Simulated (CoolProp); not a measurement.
A single-stage vapour-compression cycle with the fluid: evaporating at 304.15 K (dew point), condensing at 360.15 K (bubble point), superheat 0 K, subcooling 0 K, compressor efficiency 0.9, no pressure losses. The same conditions are run with several fluids, on thermodynamics alone (safety and materials aside).

Model: reference Helmholtz-energy equation of state of each fluid (R22: Kamei 1995; R21: Platzer 1990; R236FA: Pan 2012; R1234ze(E): Thol 2016; ethanol: Schroeder 2014; hydrogen sulfide: Lemmon 2006), in CoolProp. The equations of Platzer and Polt are older, rougher fits.

```tsv
fluid	cooling COP	pressure ratio	discharge temperature (K)	refrigerating effect (kJ/kg)	volumetric capacity (kJ/m³)
R22	2.71	3.43	384.2	89.7	4670
R21	3.96	4.51	383.2	165	1590
R236FA	2.89	4.42	360.2	66.6	1480
R1234ze(E)	2.76	3.91	362.0	74.9	2350
ethanol	4.25	12.7	417.1	760	154
hydrogen sulfide	2.92	3.09	414.6	247	9690
```

The compression ends wet for: R236FA.
